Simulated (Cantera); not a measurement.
**Stirred combustor or abatement burner**

A perfectly stirred reactor is fed with 6.70 % C2H6, 19.6 % O2, 73.7 % N2, equivalence ratio 1.2, at 2.90 bar; it is adiabatic with a 325 K inlet, and is followed from long to short residence time, starting on the burning branch (τ in s: 0.14, 0.045, 0.015, 0.0049, 0.0016, 0.00053, 0.00017, 5.8e-05, 1.9e-05, 6.2e-06).

Model: GRI-Mech 3.0 (53 species, 325 reactions), integrated in Cantera.

```csv
τ (s),T (K),x C2H6,x O2,x NO,x CH4,x C2H4,x HCN
0.14,2205,1.42e-7,0.000102,0.000246,5.86e-6,2.89e-7,1.39e-6
0.045,2199,3.99e-7,0.000205,0.000305,8.38e-6,7.89e-7,2.84e-6
0.015,2189,1.04e-6,0.000423,0.000357,1.04e-5,1.91e-6,4.91e-6
0.0049,2173,2.66e-6,0.000872,0.000388,1.33e-5,4.32e-6,7.79e-6
0.0016,2147,6.73e-6,0.00172,0.000383,1.97e-5,9.21e-6,1.17e-5
0.00053,2112,1.72e-5,0.00321,0.000338,3.58e-5,1.93e-5,1.70e-5
0.00017,2062,5.01e-5,0.00614,0.000252,8.91e-5,4.69e-5,2.59e-5
5.8e-5,1963,0.000208,0.0148,0.000112,0.000401,0.000199,3.89e-5
1.9e-5,325,0.0670,0.196,<1e-12,<1e-12,<1e-12,<1e-12
6.2e-6,325,0.0670,0.196,<1e-12,<1e-12,<1e-12,<1e-12
```
x: mole fraction; the columns are a selection and need not sum to one.
